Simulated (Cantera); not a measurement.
Standard-state values (1 bar) from the NASA 1993 polynomials, evaluated with Cantera. Values are per mole of reaction as written; species without (g) are pure solids or liquids, kept so even where they would boil at 1 bar. VO: taken at fixed stoichiometry.

2 V2O5 ⇌ O2(g) + 2 V2O4, with ΔH° = 246.8 kJ and ΔS° = 151.0 J/K at 300 K.

**Question.** How far is the shortcut ΔG° ≈ ΔH°(300 K) − T·ΔS°(300 K) from the full temperature-dependent value at 1548, 1598, 1648, 1698, 1748, 1798, 1848, 1898, 1948, 1998 K?

**Answer.** 
| T (K) | shortcut (kJ) | full (kJ) | difference (kJ) | difference in log10 K | condensed phases |
|---|---|---|---|---|---|
| 1548 | 13.0 | 40.6 | -27.6 | 0.93 | V2O5(l), V2O4(s) |
| 1598 | 5.5 | 38.0 | -32.5 | 1.06 | V2O5(l), V2O4(s) |
| 1648 | -2.1 | 35.3 | -37.4 | 1.18 | V2O5(l), V2O4(s) |
| 1698 | -9.6 | 32.6 | -42.2 | 1.30 | V2O5(l), V2O4(s) |
| 1748 | -17.2 | 29.9 | -47.1 | 1.41 | V2O5(l), V2O4(s) |
| 1798 | -24.7 | 27.2 | -52.0 | 1.51 | V2O5(l), V2O4(s) |
| 1848 | -32.3 | 20.7 | -53.0 | 1.50 | V2O5(l), V2O4(l) |
| 1898 | -39.8 | 11.7 | -51.5 | 1.42 | V2O5(l), V2O4(l) |
| 1948 | -47.4 | 2.6 | -50.0 | 1.34 | V2O5(l), V2O4(l) |
| 1998 | -54.9 | -6.6 | -48.3 | 1.26 | V2O5(l), V2O4(l) |
The shortcut ignores heat capacities and the phase changes listed.
